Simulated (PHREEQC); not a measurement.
Brackish or sea water: speciation

Synthetic water in mg/kgw, 20 °C, pH 8.53:

| constituent | mg/kgw |
|---|---|
| Na | 6570 |
| K | 4.39 |
| Ca | 616 |
| Mg | 670 |
| Cl | 11500 |
| S(6) as SO4 | 1300 |
| Alkalinity as HCO3 | 2.65 |
| Sr | 491 |

Valence states are taken as typed.

Computed with PHREEQC (Pitzer model, pitzer.dat).

```
Quantity                     Result
--------------------  -------------
ionic strength        0.429 mol/kgw
activity of water             0.989
specific conductance    28800 µS/cm
density                 1.014 g/cm³
osmotic coefficient           0.897
charge-balance error          4.3 %
```

```
species  molality  activity   log γ
-------  --------  --------  ------
Cl-         0.324     0.214  -0.180
Na+         0.286     0.207  -0.141
Mg+2       0.0276   0.00737  -0.573
Ca+2       0.0154   0.00382  -0.604
SO4-2      0.0135   0.00162  -0.921
Sr+2      0.00560   0.00139  -0.604
K+       0.000112   7.70e-5  -0.164
HCO3-     2.91e-5   2.00e-5  -0.163
```

Precipitation was switched off in this run. Examples of supersaturated solids here: Celestite. Others may be too.
